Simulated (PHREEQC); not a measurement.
Dissolve 0.0021 mol NaH2PO4, 0.1 mol Na2CO3 and 0.032 mol NaCl per kg of water at 20 °C. Closed to the air; pH follows from the charge balance.

The numbers come from PHREEQC with the ion-association model, phreeqc.dat.

```json
[
 {"quantity": "pH", "before": "11.13", "after": "10.60"},
 {"quantity": "ionic strength (mol/kgw)", "before": "0.247", "after": "0.197"},
 {"quantity": "Na+ (mol/kgw)", "before": "0.191", "after": "0.167"}
]
```

Task: Which change was made?
A. Na2CO3 left out
B. diluted 10-fold with water
C. NaH2PO4 left out
D. NaCl left out
E. temperature from 20 to 45 °C

Result: E, temperature from 20 to 45 °C

Precipitation was switched off in this run. At this temperature some constants are extrapolated from 25 °C, and those without enthalpy data are left unchanged.
